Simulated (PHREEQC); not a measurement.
Na2HPO4 is added in steps, without added water, to 1 kg of water holding 2.7 mmol/kgw HF, 0.84 mmol/kgw KF, 0.0012 mmol/kgw H4SiO4 and 51 mmol/kgw H2SO4, at 12 °C. Oxygen alone is held at its pressure in air (log pO2 = -0.68). No CO2 enters from the air. The run lets SiO2(a) precipitate or redissolve, and no other solid.

Base run: PHREEQC, ion-association model, phreeqc.dat. Each further column changes one thing. The table gives F- (mol/kgw).

```csv
Na2HPO4 added (mol),base,HF from 0.0027 to 0.027 mol/kgw,H4SiO4 from 1.2e-06 to 1.2e-05 mol/kgw,temperature from 12 to 65 °C,no solid may form
0,6.81e-5,0.000532,6.72e-5,2.96e-5,6.81e-5
0.01,8.78e-5,0.000682,8.65e-5,4.13e-5,8.78e-5
0.0225,0.000127,0.000976,0.000125,6.87e-5,0.000127
0.0325,0.000176,0.00134,0.000173,0.000108,0.000176
0.045,0.000277,0.00206,0.000272,0.000188,0.000277
0.055,0.000404,0.00291,0.000397,0.000289,0.000404
0.0675,0.000656,0.00446,0.000644,0.000488,0.000656
0.0775,0.000975,0.00618,0.000957,0.000750,0.000975
0.09,0.00165,0.00910,0.00162,0.00136,0.00165
0.1,0.00262,0.0122,0.00258,0.00242,0.00262
```

Away from 25 °C the constants follow the database's enthalpies or fits; those with neither stay at their 25 °C values. SiF6-2 is the database's only silicon fluoride.
